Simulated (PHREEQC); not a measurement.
PHREEQC input (ion-association model, phreeqc.dat):

```
SOLUTION 1
  temp 90
  units mmol/kgw
  pH 7 charge
  S(6) 5.7
  Zn 5.7
END
```

Output (species under 1e-08 mol/kgw left out):

```
Initial solution 1.

-----------------------------Solution composition------------------------------

	Elements           Molality       Moles

	S(6)              5.700e-03   5.700e-03
	Zn                5.700e-03   5.700e-03

----------------------------Description of solution----------------------------

                                       pH  =   5.093      Charge balance
                                       pe  =   4.000
    Specific Conductance (µS/cm,  90°C)  = 2432
                        Density (g/cm³)  =   0.96622
                               Volume (L)  =   1.03591
                        Activity of water  =   1.000
                 Ionic strength (mol/kgw)  =   1.563e-02
                       Mass of water (kg)  =   1.000e+00
                 Total alkalinity (eq/kg)  =   3.957e-12
                       Temperature (°C)  =  90.00
                  Electrical balance (eq)  =   2.799e-11
 Percent error, 100*(Cat-|An|)/(Cat+|An|)  =   0.00
                               Iterations  =   6
                                  Total H  = 1.110125e+02
                                  Total O  = 5.552904e+01

----------------------------Distribution of species----------------------------

                                               Log       Log       Log    mole V
   Species          Molality    Activity  Molality  Activity     Gamma  cm³/mol

   H+              9.123e-06   8.076e-06    -5.040    -5.093    -0.053      0.00
   OH-             5.644e-08   4.874e-08    -7.248    -7.312    -0.064     -5.02
   H2O             5.551e+01   9.998e-01     1.744    -0.000     0.000     18.66
S(6)          5.700e-03
   SO4-2           3.869e-03   2.217e-03    -2.412    -2.654    -0.242     14.67
   ZnSO4           1.746e-03   1.752e-03    -2.758    -2.756     0.002     16.32
   Zn(SO4)2-2      3.715e-05   2.093e-05    -4.430    -4.679    -0.249     15.83
   HSO4-           1.100e-05   9.531e-06    -4.959    -5.021    -0.062     41.22
Zn            5.700e-03
   Zn+2            3.897e-03   2.236e-03    -2.409    -2.651    -0.241    -28.89
   ZnSO4           1.746e-03   1.752e-03    -2.758    -2.756     0.002     16.32
   Zn(SO4)2-2      3.715e-05   2.093e-05    -4.430    -4.679    -0.249     15.83
   ZnOH+           2.007e-05   1.739e-05    -4.698    -4.760    -0.062     (0)

------------------------------Saturation indices-------------------------------

  Phase               SI** log IAP   log K(363 K,   1 atm)

  H2(g)           -18.45    -21.57   -3.12  H2
  H2O(g)           -0.16     -0.00    0.16  H2O
  O2(g)           -28.91    -32.03   -3.11  O2
  Zn(OH)2(e)       -3.97      7.53   11.50  Zn(OH)2

**For a gas, SI = log10(fugacity). Fugacity = pressure * phi / 1 atm.
  For ideal gases, phi = 1.
```

Precipitation was switched off in this run. Constants without temperature data keep their 25 °C values here. Rows of some solids may be left out of the saturation table. The pe isn't typed and stays at its default of 4, so the indices of metals, sulfur and redox gases mean little. Solids whose constants lack an enthalpy keep their 25 °C log K in the table.
